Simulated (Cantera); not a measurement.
An isothermal, constant-pressure homogeneous reactor starts with C₂H₄ : O₂ : N₂ = 0.007 : 0.019 : 1 (molar parts), equivalence ratio 1.1, at 1475 K and 3.30 bar.

Cantera simulation using GRI-Mech 3.0 (53 species, 325 reactions); the numbers are that mechanism's predictions, not measurements. GRI-Mech 3.0 was tuned for natural gas; its chemistry of ethylene as a main component is partial and can be far from experiment. The temperature is held fixed by assumption; the heat of reaction is taken as removed at once.

One state of this run: x C₂H₄ = <1e-12; x O₂ = 3.14e-9; x H₂O = 0.0124; x C₂H₂ = <1e-12; x CH₂O = 4.97e-12. x: mole fraction; the columns are a selection and need not sum to one.

Problem. Which value of t (s) does it belong to?
A) 0.0260
B) 0.00228
C) 0.0141
D) 0.161

Solution. D, 0.161
